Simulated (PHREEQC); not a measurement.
Part of a PHREEQC output (ion-association model, wateq4f.dat) (species under 1e-09 mol/kgw left out):

```
Initial solution 1.

-----------------------------Solution composition------------------------------

	Elements           Molality       Moles

	C(4)              3.200e-02   3.200e-02
	Cl                5.400e-04   5.400e-04
	K                 2.040e-01   2.040e-01
	N(-3)             3.400e-03   3.400e-03
	Na                5.400e-04   5.400e-04
	P                 8.600e-02   8.600e-02
	S(6)              1.700e-03   1.700e-03

----------------------------Description of solution----------------------------

                                       pH  =   8.490      Charge balance
                                       pe  =   4.000
                        Activity of water  =   0.995
                 Ionic strength (mol/kgw)  =   2.794e-01
                       Mass of water (kg)  =   1.000e+00
                 Total alkalinity (eq/kg)  =   1.180e-01
                       Total CO2 (mol/kg)  =   3.200e-02
                       Temperature (°C)  =  25.00
                  Electrical balance (eq)  =   1.762e-11
 Percent error, 100*(Cat-|An|)/(Cat+|An|)  =   0.00
                               Iterations  =  10
                                  Total H  = 1.111437e+02
                                  Total O  = 5.595287e+01

----------------------------Distribution of species----------------------------

                                               Log       Log       Log    mole V
   Species          Molality    Activity  Molality  Activity     Gamma  cm³/mol

   OH-             4.531e-06   3.080e-06    -5.344    -5.511    -0.168     (0)
   H+              4.119e-09   3.233e-09    -8.385    -8.490    -0.105      0.00
   H2O             5.551e+01   9.946e-01     1.744    -0.002     0.000     18.07
C(4)          3.200e-02
   HCO3-           3.068e-02   2.227e-02    -1.513    -1.652    -0.139     (0)
   CO3-2           1.163e-03   3.230e-04    -2.934    -3.491    -0.557     (0)
   CO2             1.526e-04   1.627e-04    -3.816    -3.789     0.028     (0)
   NaHCO3          4.368e-06   4.658e-06    -5.360    -5.332     0.028     (0)
   NaCO3-          3.083e-06   2.238e-06    -5.511    -5.650    -0.139     (0)
Cl            5.400e-04
   Cl-             5.400e-04   3.706e-04    -3.268    -3.431    -0.163     (0)
K             2.040e-01
   K+              1.962e-01   1.346e-01    -0.707    -0.871    -0.163     (0)
   KHPO4-          7.380e-03   5.357e-03    -2.132    -2.271    -0.139     (0)
   KSO4-           4.243e-04   3.080e-04    -3.372    -3.511    -0.139     (0)
N(-3)         3.400e-03
   NH4+            2.999e-03   2.204e-03    -2.523    -2.657    -0.134     (0)
   NH3             3.886e-04   3.886e-04    -3.411    -3.411     0.000     (0)
   NH4SO4-         1.289e-05   9.246e-06    -4.890    -5.034    -0.144     (0)
Na            5.400e-04
   Na+             5.113e-04   3.720e-04    -3.291    -3.429    -0.138     (0)
   NaHPO4-         2.039e-05   1.480e-05    -4.691    -4.830    -0.139     (0)
   NaHCO3          4.368e-06   4.658e-06    -5.360    -5.332     0.028     (0)
   NaCO3-          3.083e-06   2.238e-06    -5.511    -5.650    -0.139     (0)
   NaSO4-          8.362e-07   6.070e-07    -6.078    -6.217    -0.139     (0)
P             8.600e-02
   HPO4-2          7.708e-02   2.040e-02    -1.113    -1.690    -0.577     (0)
   KHPO4-          7.380e-03   5.357e-03    -2.132    -2.271    -0.139     (0)
   H2PO4-          1.464e-03   1.062e-03    -2.835    -2.974    -0.139     (0)
   PO4-3           5.661e-05   2.845e-06    -4.247    -5.546    -1.299     (0)
   NaHPO4-         2.039e-05   1.480e-05    -4.691    -4.830    -0.139     (0)
S(6)          1.700e-03
   SO4-2           1.262e-03   3.256e-04    -2.899    -3.487    -0.588     (0)
   KSO4-           4.243e-04   3.080e-04    -3.372    -3.511    -0.139     (0)
   NH4SO4-         1.289e-05   9.246e-06    -4.890    -5.034    -0.144     (0)
   NaSO4-          8.362e-07   6.070e-07    -6.078    -6.217    -0.139     (0)

------------------------------Saturation indices-------------------------------

  Phase               SI** log IAP   log K(298 K,   1 atm)

  CO2(g)           -2.32     -3.79   -1.47  CO2
  H2(g)           -24.98    -28.13   -3.15  H2
  H2O(g)           -1.51     -0.00    1.51  H2O
  Halite           -8.44     -6.86    1.58  NaCl
  Mirabilite       -9.26    -10.37   -1.11  Na2SO4:10H2O
  Nahcolite        -4.53     -5.08   -0.55  NaHCO3
  Natron           -9.06    -10.37   -1.31  Na2CO3:10H2O
  NH3(g)           -5.18     -3.41    1.77  NH3
  O2(g)           -33.23    -36.12   -2.89  O2
  Thenardite      -10.17    -10.35   -0.18  Na2SO4
  Thermonatrite   -10.48    -10.35    0.12  Na2CO3:H2O
  Trona           -14.64    -15.44   -0.80  NaHCO3:Na2CO3:2H2O

**For a gas, SI = log10(fugacity). Fugacity = pressure * phi / 1 atm.
  For ideal gases, phi = 1.
```

**Question.** What share of the K does its main species hold, and what mean charge does dissolved K carry?

**Answer.** K+ holds 96 % of the K; over all its species the charge per K is 0.92.

No solid was allowed to form. H3PO4, which wateq4f.dat lacks, is added to it with the constant of phreeqc.dat. Rows of some solids may be left out of the saturation table. The pe isn't typed and stays at its default of 4, so the indices of metals, sulfur and redox gases mean little.
